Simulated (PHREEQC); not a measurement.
PHREEQC input (ion-association model, wateq4f.dat):

```
SOLUTION 1
  temp 50
  units mmol/kgw
  pH 7 charge
  C(4) 1.1
  N(-3) 2.2
END
```

Output (species under 1e-10 mol/kgw left out):

```
Initial solution 1.

-----------------------------Solution composition------------------------------

	Elements           Molality       Moles

	C(4)              1.100e-03   1.100e-03
	N(-3)             2.200e-03   2.200e-03

----------------------------Description of solution----------------------------

                                       pH  =   8.525      Charge balance
                                       pe  =   4.000
                        Activity of water  =   1.000
                 Ionic strength (mol/kgw)  =   1.167e-03
                       Mass of water (kg)  =   1.000e+00
                 Total alkalinity (eq/kg)  =   2.200e-03
                       Total CO2 (mol/kg)  =   1.100e-03
                       Temperature (°C)  =  50.00
                  Electrical balance (eq)  =  -1.986e-16
 Percent error, 100*(Cat-|An|)/(Cat+|An|)  =  -0.00
                               Iterations  =   6
                                  Total H  = 1.110213e+02
                                  Total O  = 5.550953e+01

----------------------------Distribution of species----------------------------

                                               Log       Log       Log    mole V
   Species          Molality    Activity  Molality  Activity     Gamma  cm³/mol

   OH-             1.852e-05   1.779e-05    -4.732    -4.750    -0.018     (0)
   H+              3.100e-09   2.984e-09    -8.509    -8.525    -0.017      0.00
   H2O             5.551e+01   9.999e-01     1.744    -0.000     0.000     18.23
C(4)          1.100e-03
   HCO3-           1.067e-03   1.026e-03    -2.972    -2.989    -0.017     (0)
   CO3-2           2.696e-05   2.301e-05    -4.569    -4.638    -0.069     (0)
   CO2             5.909e-06   5.910e-06    -5.229    -5.228     0.000     (0)
N(-3)         2.200e-03
   NH4+            1.140e-03   1.095e-03    -2.943    -2.961    -0.017     (0)
   NH3             1.060e-03   1.060e-03    -2.975    -2.975     0.000     (0)

------------------------------Saturation indices-------------------------------

  Phase               SI** log IAP   log K(323 K,   1 atm)

  CO2(g)           -3.52     -5.23   -1.71  CO2
  H2(g)           -25.05    -28.30   -3.25  H2
  H2O(g)           -0.91     -0.00    0.91  H2O
  NH3(g)           -4.28     -2.97    1.31  NH3
  O2(g)           -25.31    -28.34   -3.03  O2

**For a gas, SI = log10(fugacity). Fugacity = pressure * phi / 1 atm.
  For ideal gases, phi = 1.
```

Precipitation was switched off in this run. Constants without temperature data keep their 25 °C values here. Rows of some solids may be left out of the saturation table. The pe isn't typed and stays at its default of 4, so the indices of metals, sulfur and redox gases mean little. Solids whose constants lack an enthalpy keep their 25 °C log K in the table.
